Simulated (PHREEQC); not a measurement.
Metal-bearing waste water

Make-up at 25 °C: 41 mmol/kgw FeCl3, 8 mmol/kgw HCl and 8.2 mmol/kgw Na2SO4. Closed to the air; pH follows from the charge balance.

Model: ion-association model, wateq4f.dat, run in PHREEQC.

### Question
Give the saturation index SI = log(IAP/K) of Hematite (Fe2O3), Fe(OH)3(a) (Fe(OH)3), Goethite (FeOOH), Halite (NaCl), before anything precipitates. Which could form?

### Answer
Hematite +9.99; Fe(OH)3(a) -1.90; Goethite +3.99; Halite -4.58. Supersaturated: Hematite, Goethite. (pH 1.93.)
